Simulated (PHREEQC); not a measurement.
Acid mine or pickling water: an equilibrium model

Synthetic water in mg/L, 65 °C, pH 2.57, pe 12.9:

```
constituent   mg/L
-----------  -----
Na             192
K               91
Ca             497
Mg            2.21
Cl             120
S(6) as SO4   1820
Al           0.664
Zn            3.38
Ba            2.75
Cu(2)         26.9
```

Valence states are taken as typed.

All values are PHREEQC results (ion-association model, phreeqc.dat), not measurements.

No solid was allowed to form.

### Question
Predict the ionic strength, specific conductance, charge-balance error.

### Answer
ionic strength 0.0489 mol/kgw; specific conductance 7930 µS/cm; charge-balance error 4.6 %.

### Question
In which forms is Zn present?

### Answer
Zn+2 60 %, ZnSO4 36 %, Zn(SO4)2-2 2.4 %, ZnCl+ 1.1 % of the Zn.

Examples of supersaturated solids here: Barite. Others may be too. Species that the database lacks are ignored. Away from 25 °C the constants follow the database's enthalpies or fits; those with neither stay at their 25 °C values.
